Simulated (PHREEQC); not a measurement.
PHREEQC input (ion-association model, wateq4f.dat):

```
SOLUTION 1
  temp 25
  units mol/kgw
  pH 7 charge
  S(6) 0.00112
  Zn 0.00112
  Cl 0.0019
END
```

Output (species under 1e-10 mol/kgw left out):

```
Initial solution 1.

-----------------------------Solution composition------------------------------

	Elements           Molality       Moles

	Cl                1.900e-03   1.900e-03
	S(6)              1.120e-03   1.120e-03
	Zn                1.120e-03   1.120e-03

----------------------------Description of solution----------------------------

                                       pH  =   2.780      Charge balance
                                       pe  =   4.000
                        Activity of water  =   1.000
                 Ionic strength (mol/kgw)  =   5.693e-03
                       Mass of water (kg)  =   1.000e+00
                 Total alkalinity (eq/kg)  =  -1.900e-03
                       Temperature (°C)  =  25.00
                  Electrical balance (eq)  =   4.423e-12
 Percent error, 100*(Cat-|An|)/(Cat+|An|)  =   0.00
                               Iterations  =   6
                                  Total H  = 1.110143e+02
                                  Total O  = 5.551070e+01

----------------------------Distribution of species----------------------------

                                               Log       Log       Log    mole V
   Species          Molality    Activity  Molality  Activity     Gamma  cm³/mol

   H+              1.786e-03   1.661e-03    -2.748    -2.780    -0.031      0.00
   H2O             5.551e+01   9.999e-01     1.744    -0.000     0.000     18.07
Cl            1.900e-03
   Cl-             1.896e-03   1.748e-03    -2.722    -2.757    -0.035     (0)
   ZnCl+           3.758e-06   3.467e-06    -5.425    -5.460    -0.035     (0)
   ZnCl2           6.338e-09   6.346e-09    -8.198    -8.197     0.001     (0)
S(6)          1.120e-03
   SO4-2           8.923e-04   6.506e-04    -3.049    -3.187    -0.137     (0)
   HSO4-           1.138e-04   1.051e-04    -3.944    -3.978    -0.035     (0)
   ZnSO4           1.122e-04   1.124e-04    -3.950    -3.949     0.001     (0)
   Zn(SO4)2-2      8.198e-07   5.944e-07    -6.086    -6.226    -0.140     (0)
Zn            1.120e-03
   Zn+2            1.003e-03   7.369e-04    -2.999    -3.133    -0.134     (0)
   ZnSO4           1.122e-04   1.124e-04    -3.950    -3.949     0.001     (0)
   ZnCl+           3.758e-06   3.467e-06    -5.425    -5.460    -0.035     (0)
   Zn(SO4)2-2      8.198e-07   5.944e-07    -6.086    -6.226    -0.140     (0)
   ZnCl2           6.338e-09   6.346e-09    -8.198    -8.197     0.001     (0)
   ZnOH+           5.270e-10   4.863e-10    -9.278    -9.313    -0.035     (0)

------------------------------Saturation indices-------------------------------

  Phase               SI** log IAP   log K(298 K,   1 atm)

  Bianchite        -4.55     -6.32   -1.76  ZnSO4:6H2O
  Goslarite        -4.36     -6.32   -1.96  ZnSO4:7H2O
  H2(g)           -13.56    -16.71   -3.15  H2
  H2O(g)           -1.51     -0.00    1.51  H2O
  O2(g)           -56.07    -58.96   -2.89  O2
  Zincite(c)       -8.71      2.43   11.14  ZnO
  Zincosite        -9.33     -6.32    3.01  ZnSO4
  Zn(OH)2-a       -10.02      2.43   12.45  Zn(OH)2
  Zn(OH)2-b        -9.32      2.43   11.75  Zn(OH)2
  Zn(OH)2-c        -9.77      2.43   12.20  Zn(OH)2
  Zn(OH)2-e        -9.07      2.43   11.50  Zn(OH)2
  Zn(OH)2-g        -9.28      2.43   11.71  Zn(OH)2
  Zn2(OH)2SO4     -11.39     -3.89    7.50  Zn2(OH)2SO4
  Zn2(OH)3Cl      -15.88     -0.68   15.20  Zn2(OH)3Cl
  Zn3O(SO4)2      -29.23    -10.21   19.02  ZnO:2ZnSO4
  Zn4(OH)6SO4     -27.44      0.96   28.40  Zn4(OH)6SO4
  Zn5(OH)8Cl2     -37.44      1.06   38.50  Zn5(OH)8Cl2
  ZnCl2           -15.68     -8.65    7.03  ZnCl2
  ZnMetal         -36.89    -11.13   25.76  Zn
  ZnO(a)           -8.88      2.43   11.31  ZnO
  ZnSO4:H2O        -5.75     -6.32   -0.57  ZnSO4:H2O

**For a gas, SI = log10(fugacity). Fugacity = pressure * phi / 1 atm.
  For ideal gases, phi = 1.
```

This is a speciation only: nothing precipitates in the calculation. Rows of some solids may be left out of the saturation table. The pe isn't typed and stays at its default of 4, so the indices of metals, sulfur and redox gases mean little.
